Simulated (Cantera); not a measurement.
What does this Cantera script print?

```python
import numpy as np
import cantera as ct

gas_names = """
    O2 N2
""".split()
cond_names = """
    Ti(a) TiN(s) TiO(a) TiO2(ru) Ti2O3(b) Ti3O5(b) Ti4O7(s)
""".split()


def load(file, names, dense=False):
    # The tables refer to 1 bar. Condensed volumes are neglected.
    table = {s.name: s for s in ct.Species.list_from_file(file)}
    out = []
    for n in names:
        d = dict(table[n].input_data)
        d["thermo"] = dict(d["thermo"], **{"reference-pressure": 1e5})
        if dense:
            d["equation-of-state"] = {"model": "constant-volume", "density": "1e6 g/cm^3"}
        out.append(ct.Species.from_dict(d))
    return out


species = {s.name: s for s in load("nasa_gas.yaml", gas_names) + load("nasa_condensed.yaml", cond_names)}
T = 650
g = {n: (s.thermo.h(T) - T * s.thermo.s(T)) / (ct.gas_constant * T * np.log(10)) for n, s in species.items()}
valid = cond_names  # the entries whose range holds T


def stable(la, lb):
    # potentials (over RT ln 10) of the two non-metals from log10 p(O2) and log10 p(N2) in bar
    mu = {}
    mu["O"] = (g["O2"] + la) / 2
    mu["N"] = (g["N2"] + lb) / 2
    cost = {}
    for n in valid:
        c = species[n].composition
        cost[n] = (g[n] - sum(c.get(e, 0) * m for e, m in mu.items())) / c["Ti"]
    return min(cost, key=cost.get)


results = []
for lb in [0, -2.7, -5.4, -8.1, -10.9, -13.6, -16.3, -19, -21.7, -24.4, -27.1, -29.9, -32.6, -35.3, -38]:
    row = [stable(la, lb) for la in [-68, -64.7, -61.4, -58.1, -54.9, -51.6, -48.3, -45, -41.7, -38.4, -35.1, -31.9, -28.6, -25.3, -22, -18.7, -15.4, -12.1, -8.9, -5.6, -2.3, 1]]
    results.append(row)
    print(f"{lb:6.1f}  " + " ".join(f"{valid.index(n):x}" for n in row))
print("key: " + ", ".join(f"{i:x} {n}" for i, n in enumerate(valid)))
```

It prints:

```
   0.0  1 1 1 1 1 1 1 1 3 3 3 3 3 3 3 3 3 3 3 3 3 3
  -2.7  1 1 1 1 1 1 1 3 3 3 3 3 3 3 3 3 3 3 3 3 3 3
  -5.4  1 1 1 1 1 1 1 3 3 3 3 3 3 3 3 3 3 3 3 3 3 3
  -8.1  1 1 1 1 1 1 1 3 3 3 3 3 3 3 3 3 3 3 3 3 3 3
 -10.9  1 1 1 1 1 1 3 3 3 3 3 3 3 3 3 3 3 3 3 3 3 3
 -13.6  1 1 1 1 1 1 3 3 3 3 3 3 3 3 3 3 3 3 3 3 3 3
 -16.3  1 1 1 1 1 6 3 3 3 3 3 3 3 3 3 3 3 3 3 3 3 3
 -19.0  1 1 1 1 1 6 3 3 3 3 3 3 3 3 3 3 3 3 3 3 3 3
 -21.7  1 1 1 1 4 6 3 3 3 3 3 3 3 3 3 3 3 3 3 3 3 3
 -24.4  1 1 1 4 4 6 3 3 3 3 3 3 3 3 3 3 3 3 3 3 3 3
 -27.1  1 1 1 4 4 6 3 3 3 3 3 3 3 3 3 3 3 3 3 3 3 3
 -29.9  1 1 2 4 4 6 3 3 3 3 3 3 3 3 3 3 3 3 3 3 3 3
 -32.6  1 2 2 4 4 6 3 3 3 3 3 3 3 3 3 3 3 3 3 3 3 3
 -35.3  2 2 2 4 4 6 3 3 3 3 3 3 3 3 3 3 3 3 3 3 3 3
 -38.0  2 2 2 4 4 6 3 3 3 3 3 3 3 3 3 3 3 3 3 3 3 3
key: 0 Ti(a), 1 TiN(s), 2 TiO(a), 3 TiO2(ru), 4 Ti2O3(b), 5 Ti3O5(b), 6 Ti4O7(s)
```

Source: NASA polynomial tables (part measured, part estimated), evaluated in Cantera. TiN, TiO: taken at fixed stoichiometry. Not in the tables: Magnéli phases beyond Ti4O7, Ti2N.
